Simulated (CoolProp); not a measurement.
A single-stage vapour-compression cycle with the fluid: evaporating at 253.15 K (dew point), condensing at 323.15 K (bubble point), superheat 10 K, subcooling 2 K, compressor efficiency 0.9, no pressure losses. The same conditions are run with several fluids, on thermodynamics alone (safety and materials aside).

The numbers come from the reference Helmholtz-energy equation of state of each fluid (R1234ze(E): Thol 2016; isopentane: Lemmon 2006; propane: Lemmon 2009; R1132(E): Akasaka 2024; fluoroethane (R161): Wu 2012; R123: Younglove 1994) in CoolProp.

```json
[
 {"fluid": "R1234ze(E)", "cooling COP": "2.21", "pressure ratio": "10.3", "discharge temperature (K)": "335.6", "refrigerating effect (kJ/kg)": "112", "volumetric capacity (kJ/m³)": "585"},
 {"fluid": "isopentane", "cooling COP": "2.43", "pressure ratio": "15.3", "discharge temperature (K)": "328.4", "refrigerating effect (kJ/kg)": "241", "volumetric capacity (kJ/m³)": "108"},
 {"fluid": "propane", "cooling COP": "2.21", "pressure ratio": "7.01", "discharge temperature (K)": "346.1", "refrigerating effect (kJ/kg)": "237", "volumetric capacity (kJ/m³)": "1250"},
 {"fluid": "R1132(E)", "cooling COP": "2.07", "pressure ratio": "7.26", "discharge temperature (K)": "366.9", "refrigerating effect (kJ/kg)": "159", "volumetric capacity (kJ/m³)": "2090"},
 {"fluid": "fluoroethane (R161)", "cooling COP": "2.34", "pressure ratio": "8.13", "discharge temperature (K)": "369.0", "refrigerating effect (kJ/kg)": "265", "volumetric capacity (kJ/m³)": "1310"},
 {"fluid": "R123", "cooling COP": "2.52", "pressure ratio": "17.7", "discharge temperature (K)": "342.7", "refrigerating effect (kJ/kg)": "127", "volumetric capacity (kJ/m³)": "107"}
]
```
